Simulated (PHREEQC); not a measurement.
PHREEQC input (ion-association model, wateq4f.dat):

```
SOLUTION 1
  temp 25
  units mmol/kgw
  pH 7 charge
  Cl 131
  Fe(3) 41
  S(6) 8.2
  Na 16.4
END
```

Output (species under 1e-08 mol/kgw left out):

```
Initial solution 1.

-----------------------------Solution composition------------------------------

	Elements           Molality       Moles

	Cl                1.310e-01   1.310e-01
	Fe(3)             4.100e-02   4.100e-02
	Na                1.640e-02   1.640e-02
	S(6)              8.200e-03   8.200e-03

----------------------------Description of solution----------------------------

                                       pH  =   1.929      Charge balance
                                       pe  =   4.000
                        Activity of water  =   0.997
                 Ionic strength (mol/kgw)  =   1.828e-01
                       Mass of water (kg)  =   1.000e+00
                 Total alkalinity (eq/kg)  =  -9.000e-02
                       Temperature (°C)  =  25.00
                  Electrical balance (eq)  =  -9.938e-14
 Percent error, 100*(Cat-|An|)/(Cat+|An|)  =  -0.00
                               Iterations  =  13
                                  Total H  = 1.110356e+02
                                  Total O  = 5.554661e+01

----------------------------Distribution of species----------------------------

                                               Log       Log       Log    mole V
   Species          Molality    Activity  Molality  Activity     Gamma  cm³/mol

   H+              1.471e-02   1.178e-02    -1.832    -1.929    -0.096      0.00
   H2O             5.551e+01   9.969e-01     1.744    -0.001     0.000     18.07
Cl            1.310e-01
   Cl-             1.141e-01   8.202e-02    -0.943    -1.086    -0.143     (0)
   FeCl+2          1.295e-02   3.981e-03    -1.888    -2.400    -0.512     (0)
   FeCl2+          1.944e-03   1.459e-03    -2.711    -2.836    -0.125     (0)
   FeCl3           1.147e-05   1.196e-05    -4.940    -4.922     0.018     (0)
Fe(3)         4.100e-02
   FeCl+2          1.295e-02   3.981e-03    -1.888    -2.400    -0.512     (0)
   Fe+3            1.183e-02   1.607e-03    -1.927    -2.794    -0.867     (0)
   FeSO4+          6.333e-03   4.715e-03    -2.198    -2.327    -0.128     (0)
   FeOH+2          2.856e-03   8.778e-04    -2.544    -3.057    -0.512     (0)
   Fe2(OH)2+4      2.057e-03   2.074e-05    -2.687    -4.683    -1.996     (0)
   FeCl2+          1.944e-03   1.459e-03    -2.711    -2.836    -0.125     (0)
   FeHSO4+2        4.696e-04   1.488e-04    -3.328    -3.827    -0.499     (0)
   Fe3(OH)4+5      1.403e-04   1.065e-07    -3.853    -6.972    -3.119     (0)
   Fe(SO4)2-       3.679e-05   2.760e-05    -4.434    -4.559    -0.125     (0)
   Fe(OH)2+        3.271e-05   2.459e-05    -4.485    -4.609    -0.124     (0)
   FeCl3           1.147e-05   1.196e-05    -4.940    -4.922     0.018     (0)
Na            1.640e-02
   Na+             1.638e-02   1.226e-02    -1.786    -1.912    -0.126     (0)
   NaSO4-          2.187e-05   1.643e-05    -4.660    -4.784    -0.124     (0)
S(6)          8.200e-03
   FeSO4+          6.333e-03   4.715e-03    -2.198    -2.327    -0.128     (0)
   SO4-2           8.853e-04   2.676e-04    -3.053    -3.573    -0.520     (0)
   FeHSO4+2        4.696e-04   1.488e-04    -3.328    -3.827    -0.499     (0)
   HSO4-           4.170e-04   3.065e-04    -3.380    -3.514    -0.134     (0)
   Fe(SO4)2-       3.679e-05   2.760e-05    -4.434    -4.559    -0.125     (0)
   NaSO4-          2.187e-05   1.643e-05    -4.660    -4.784    -0.124     (0)

------------------------------Saturation indices-------------------------------

  Phase               SI** log IAP   log K(298 K,   1 atm)

  Fe(OH)2.7Cl.3     5.12      2.08   -3.04  Fe(OH)2.7Cl0.3
  Fe(OH)3(a)       -1.90      2.99    4.89  Fe(OH)3
  Goethite          3.99      2.99   -1.00  FeOOH
  H2(g)           -11.86    -15.01   -3.15  H2
  H2O(g)           -1.51     -0.00    1.51  H2O
  Halite           -4.58     -3.00    1.58  NaCl
  Hematite          9.99      5.98   -4.01  Fe2O3
  Jarosite-Na      -0.59     -5.87   -5.28  NaFe3(SO4)2(OH)6
  JarositeH        -0.50     -5.89   -5.39  (H3O)Fe3(SO4)2(OH)6
  Maghemite        -0.41      5.98    6.39  Fe2O3
  Mirabilite       -6.30     -7.41   -1.11  Na2SO4:10H2O
  O2(g)           -59.48    -62.37   -2.89  O2
  Thenardite       -7.22     -7.40   -0.18  Na2SO4

**For a gas, SI = log10(fugacity). Fugacity = pressure * phi / 1 atm.
  For ideal gases, phi = 1.
```

Precipitation was switched off in this run. The solution is supersaturated, for example in Hematite (slow to form), Goethite (slow to form), so a real one may precipitate; this is no full list. Rows of some solids may be left out of the saturation table. The pe isn't typed and stays at its default of 4, so the indices of metals, sulfur and redox gases mean little.
